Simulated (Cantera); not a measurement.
## Silicon oxide and oxynitride deposition: Si₂H₆ + CO₂ + H₂

Input: 1 mol Si₂H₆, 0.75 mol CO₂, 8.6 mol H₂.

Cantera equilibrium calculation (NASA polynomials, part measured and part estimated; ideal gas, pure solids and liquids). Candidate condensed phases: C, C₆H₆, C₇H₈, C₈H₁₈, H₂O, Si, SiC, SiO₂; 123 gas species. The feed counts by its element totals alone. Each liquid is taken as pure. Mutual solubility and eutectic melting of coexisting phases are not modelled. The tables hold silica as quartz up to 1696 K and as liquid above; real silica turns to tridymite and cristobalite and melts near 1996 K. Kinetics and transport are ignored.

Stable condensed phases:

```
T in K \ P in Pa
              5     21     85    350   1400   5900  24000 100000
   1823       A      A      A      B      B      B      B      C
   1748       A      A      A      A      A      A      C      C
   1673       A      A      A      A      A      A      C      C
   1598       A      A      A      A      A      C      C      C
   1523       A      A      A      A      C      C      C      C
   1448       A      A      A      C      C      C      C      C
   1373       A      A      C      C      C      C      C      C
   1298       D      C      C      C      C      C      C      C
   1223       C      C      C      C      C      C      C      C
   1148       C      C      C      C      C      C      C      C
```

A: SiC; B: Si + SiC; C: Si + SiC + SiO₂; D: SiC + SiO₂.
